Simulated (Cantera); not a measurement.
Charge: 1 mol acetone, 0.033 mol O₂, 0.96 mol N₂, equilibrated at 100 Torr.

These are equilibrium values from Cantera (NASA tables, ideal gas, pure condensed phases), not measurements of a reactor. Candidate condensed phases: C, C₆H₆, C₇H₈, C₈H₁₈, H₂O; 136 gas species. The feed counts by its element totals alone. Kinetics and transport are ignored. All values below are at 2223 K.

Base state: H₂ 0.579, CO 0.211, N₂ 0.184, H 0.0133, HCN 0.0106, C₂H₂ (acetylene) 0.00168, HNC 0.000865, CH₄ 1.12e-5 (mole fractions); condensed: C(graphite).

Task: What changes in the equilibrium state with this change: acetone replaced by toluene?

Result: 
| species | before | after |
|---|---|---|
| H₂ | 0.579 | 0.773 |
| N₂ | 0.184 | 0.183 |
| H | 0.0133 | 0.0154 |
| CO | 0.211 | 0.0130 |
| HCN | 0.0106 | 0.0122 |
| CH₄ | 1.12e-5 | 1.99e-5 |
| C₂H₂ (acetylene) | 0.00168 | 0.00224 |
| HNC | 0.000865 | 0.000997 |
| C(graphite), mol | 1.86 | 6.84 |
